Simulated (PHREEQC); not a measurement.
TMAH is added in steps, without added water, to 1 kg of water holding 0.0038 mol H3PO4, 0.02 mol HF and 0.012 mol NiSO4, at 25 °C. Oxygen is held at 0.21 atm. No CO2 enters from the air. Only these solids could form: Ni(OH)2, Ni3(PO4)2, Ni4(OH)6SO4, Morenosite.

Base run: PHREEQC, ion-association model, wateq4f.dat. Each further column changes one thing. The table gives pH.

```csv
TMAH added (mol),base,all activity coefficients set to 1,metal-ligand complexes left out,Davies equation for every ion,Debye-Hückel limiting law
0,2.41,2.42,2.44,2.42,2.42
0.004583,2.63,2.66,2.66,2.64,2.63
0.009167,2.89,2.94,2.92,2.90,2.89
0.01375,3.19,3.25,3.21,3.19,3.17
0.01604,3.36,3.43,3.38,3.36,3.34
0.02063,3.85,3.93,3.87,3.85,3.83
0.02521,5.14,5.02,5.03,5.14,5.22
0.02979,5.56,5.47,5.44,5.56,5.63
0.03438,6.84,6.81,6.74,6.84,6.87
0.03896,6.98,6.97,6.88,6.98,7.01
0.04125,7.11,7.11,7.01,7.11,7.14
0.04583,8.05,8.23,8.05,8.05,7.99
0.05042,8.32,8.50,8.32,8.31,8.24
0.055,11.31,11.47,11.31,11.31,11.23
```

(CH3)4N+ isn't in the database: it is added as a free cation with an ion size of 4 Å. wateq4f.dat counts part of the HF as a dimer, H2F2, which phreeqc.dat doesn't know; its constant is uncertain. H3PO4, which wateq4f.dat lacks, is added to it with the constant of phreeqc.dat. The database has no phosphate complexes of Ni. The database's Ni(OH)2 is the aged solid; a fresh precipitate is more soluble.
